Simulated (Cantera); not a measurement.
A perfectly stirred reactor is fed with 6.28 % C₂H₄, 19.6 % O₂, 74.1 % N₂, equivalence ratio 0.96, at 900 Torr; it is adiabatic with a 400 K inlet, and is followed from long to short residence time, starting on the burning branch (τ in s: 0.38, 0.14, 0.052, 0.019, 0.0071, 0.0026, 0.00097, 0.00036, 0.00013, 4.9e-05, 1.8e-05, 6.7e-06).

Model: GRI-Mech 3.0 (53 species, 325 reactions), integrated in Cantera. GRI-Mech 3.0 was tuned for natural gas; its chemistry of ethylene as a main component is partial and can be far from experiment.

x: mole fraction; the columns are a selection and need not sum to one.

```tsv
τ (s)	T (K)	x C₂H₄	x O₂	x CH₄	x C₂H	x HO₂	x NO	x H
0.38	2388	1.99e-7	0.0139	8.42e-9	3.49e-9	1.57e-6	0.00419	0.000810
0.14	2385	5.25e-7	0.0143	2.16e-8	9.12e-9	1.62e-6	0.00366	0.000853
0.052	2377	1.33e-6	0.0152	5.11e-8	2.25e-8	1.70e-6	0.00283	0.000964
0.019	2354	3.23e-6	0.0168	1.08e-7	5.11e-8	1.86e-6	0.00188	0.00125
0.0071	2310	7.10e-6	0.0193	1.94e-7	1.00e-7	2.22e-6	0.00110	0.00191
0.0026	2240	1.50e-5	0.0226	3.36e-7	1.77e-7	3.06e-6	0.000559	0.00327
0.00097	2153	[?]	[?]	[?]	[?]	[?]	[?]	[?]
0.00036	2058	7.07e-5	0.0299	1.54e-6	4.99e-7	7.21e-6	0.000148	0.00836
0.00013	1957	[?]	[?]	[?]	[?]	[?]	[?]	0.0112
4.9e-5	1844	0.000586	0.0438	2.25e-5	1.59e-6	2.39e-5	3.83e-5	0.0116
1.8e-5	400	0.0628	0.196	<1e-12	<1e-12	<1e-12	<1e-12	<1e-12
6.7e-6	400	0.0628	0.196	<1e-12	<1e-12	<1e-12	<1e-12	<1e-12
```

**Question.** Some entries are withheld; supply them.

**Answer.** 
- 0.00097, x C₂H₄: 3.14e-5
- 0.00097, x O₂: 0.0261
- 0.00097, x CH₄: 6.42e-7
- 0.00097, x C₂H: 2.97e-7
- 0.00097, x HO₂: 4.63e-6
- 0.00097, x NO: 0.000279
- 0.00097, x H: 0.00545
- 0.00013, x C₂H₄: 0.000184
- 0.00013, x O₂: 0.0348
- 0.00013, x CH₄: 4.99e-6
- 0.00013, x C₂H: 8.81e-7
- 0.00013, x HO₂: 1.18e-5
- 0.00013, x NO: 8.00e-5
